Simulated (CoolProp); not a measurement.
A single-stage vapour-compression cycle with the fluid: evaporating at 200.15 K (dew point), condensing at 221.15 K (bubble point), superheat 10 K, subcooling 5 K, compressor efficiency 0.75, no pressure losses. The same conditions are run with several fluids, on thermodynamics alone (safety and materials aside).

Model: reference Helmholtz-energy equation of state of each fluid (R13: Platzer 1990; R115: Lemmon 2016; R22: Kamei 1995; propane: Lemmon 2009; R125: Lemmon 2005; CHF3 (R23): Penoncello 2003), in CoolProp. The equations of Platzer and Polt are older, rougher fits.

```tsv
fluid	cooling COP	pressure ratio	discharge temperature (K)	refrigerating effect (kJ/kg)	volumetric capacity (kJ/m³)
R13	6.60	2.49	250.6	136	___
R115	6.81	3.33	241.9	129	___
R22	___	3.45	274.2	241	203
propane	6.70	3.14	257.5	434	226
R125	6.75	3.35	248.0	166	287
CHF3 (R23)	6.46	2.65	264.7	218	1530
```

Question: What belongs in the gaps?

Answer: 
- R13, volumetric capacity (kJ/m³): 1330
- R115, volumetric capacity (kJ/m³): 190
- R22, cooling COP: 6.55
